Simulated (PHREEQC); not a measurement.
Part of a PHREEQC output (ion-association model, wateq4f.dat) (species under 1e-09 mol/kgw left out):

```
Initial solution 1.

-----------------------------Solution composition------------------------------

	Elements           Molality       Moles

	Cd                7.100e-02   7.100e-02
	Cl                1.422e-01   1.422e-01
	Ni                1.040e-04   1.040e-04

----------------------------Description of solution----------------------------

                                       pH  =   5.476      Charge balance
                                       pe  =   4.000
                        Activity of water  =   0.997
                 Ionic strength (mol/kgw)  =   9.542e-02
                       Mass of water (kg)  =   1.000e+00
                 Total alkalinity (eq/kg)  =   1.460e-17
                       Temperature (°C)  =  20.00
                  Electrical balance (eq)  =   3.660e-16
 Percent error, 100*(Cat-|An|)/(Cat+|An|)  =   0.00
                               Iterations  =   9
                                  Total H  = 1.110124e+02
                                  Total O  = 5.550622e+01

----------------------------Distribution of species----------------------------

                                               Log       Log       Log    mole V
   Species          Molality    Activity  Molality  Activity     Gamma  cm³/mol

   H+              4.034e-06   3.341e-06    -5.394    -5.476    -0.082      0.00
   OH-             2.643e-09   2.027e-09    -8.578    -8.693    -0.115     (0)
   H2O             5.551e+01   9.975e-01     1.744    -0.001     0.000     18.05
Cd            7.100e-02
   CdCl+           4.543e-02   3.568e-02    -1.343    -1.448    -0.105     (0)
   Cd+2            1.656e-02   6.304e-03    -1.781    -2.200    -0.420     (0)
   CdCl2           8.609e-03   8.801e-03    -2.065    -2.055     0.010     (0)
   CdCl3-          3.948e-04   3.101e-04    -3.404    -3.509    -0.105     (0)
   CdOHCl          3.862e-06   3.948e-06    -5.413    -5.404     0.010     (0)
   CdOH+           1.367e-07   1.074e-07    -6.864    -6.969    -0.105     (0)
   Cd2OH+3         3.104e-08   3.531e-09    -7.508    -8.452    -0.944     (0)
Cl            1.422e-01
   Cl-             7.836e-02   6.028e-02    -1.106    -1.220    -0.114     (0)
   CdCl+           4.543e-02   3.568e-02    -1.343    -1.448    -0.105     (0)
   CdCl2           8.609e-03   8.801e-03    -2.065    -2.055     0.010     (0)
   CdCl3-          3.948e-04   3.101e-04    -3.404    -3.509    -0.105     (0)
   NiCl+           7.028e-06   5.521e-06    -5.153    -5.258    -0.105     (0)
   CdOHCl          3.862e-06   3.948e-06    -5.413    -5.404     0.010     (0)
   NiCl2           1.182e-06   1.208e-06    -5.927    -5.918     0.010     (0)
Ni            1.040e-04
   Ni+2            9.579e-05   3.646e-05    -4.019    -4.438    -0.420     (0)
   NiCl+           7.028e-06   5.521e-06    -5.153    -5.258    -0.105     (0)
   NiCl2           1.182e-06   1.208e-06    -5.927    -5.918     0.010     (0)
   NiOH+           1.338e-09   1.051e-09    -8.874    -8.979    -0.105     (0)

------------------------------Saturation indices-------------------------------

  Phase               SI** log IAP   log K(293 K,   1 atm)

  Bunsenite        -6.24      6.51   12.75  NiO
  Cd(gamma)       -24.02    -10.20   13.82  Cd
  Cd(OH)2          -4.90      8.75   13.65  Cd(OH)2
  Cd(OH)2(a)       -5.24      8.75   13.99  Cd(OH)2
  CdCl2            -4.02     -4.64   -0.62  CdCl2
  CdCl2:2.5H2O     -2.68     -4.64   -1.96  CdCl2:2.5H2O
  CdCl2:H2O        -2.95     -4.64   -1.69  CdCl2:H2O
  CdMetal         -23.92    -10.20   13.72  Cd
  CdOHCl           -1.56      2.05    3.61  CdOHCl
  H2(g)           -18.95    -22.08   -3.13  H2
  H2O(g)           -1.64     -0.00    1.64  H2O
  Monteponite      -5.33      8.75   14.08  CdO
  Ni(OH)2          -3.91      6.51   10.42  Ni(OH)2
  O2(g)           -47.01    -49.86   -2.85  O2

**For a gas, SI = log10(fugacity). Fugacity = pressure * phi / 1 atm.
  For ideal gases, phi = 1.
```

Q: What share of the Ni does its main species hold, and what mean charge does dissolved Ni carry?

A: Ni+2 holds 92 % of the Ni; over all its species the charge per Ni is 1.91.

This is a speciation only: nothing precipitates in the calculation. Rows of some solids may be left out of the saturation table. The pe isn't typed and stays at its default of 4, so the indices of metals, sulfur and redox gases mean little.
